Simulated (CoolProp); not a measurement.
A single-stage vapour-compression cycle with the fluid: evaporating at 262.15 K (dew point), condensing at 296.15 K (bubble point), superheat 0 K, subcooling 0 K, compressor efficiency 0.75, no pressure losses. The same conditions are run with several fluids, on thermodynamics alone (safety and materials aside).

Computed with CoolProp (reference Helmholtz-energy equation of state of each fluid (R125: Lemmon 2005; R1123: Akasaka 2020; R143a: Lemmon and Jacobsen 2000; chloromethane (R40): Thol 2014; chlorine: Thol 2021; c-C4F8 (RC318): Platzer 1990)). The equations of Platzer and Polt are older, rougher fits.

```csv
fluid,cooling COP,pressure ratio,discharge temperature (K),refrigerating effect (kJ/kg),volumetric capacity (kJ/m³)
R125,4.47,2.80,302.8,97.6,2860
R1123,4.47,2.61,311.9,132,4510
R143a,4.68,2.76,308.2,146,2790
chloromethane (R40),5.11,3.15,351.1,360,1520
chlorine,5.06,2.91,364.4,240,2080
c-C4F8 (RC318),4.64,3.58,296.1,82.2,642
```

The compression ends wet for: c-C4F8 (RC318).
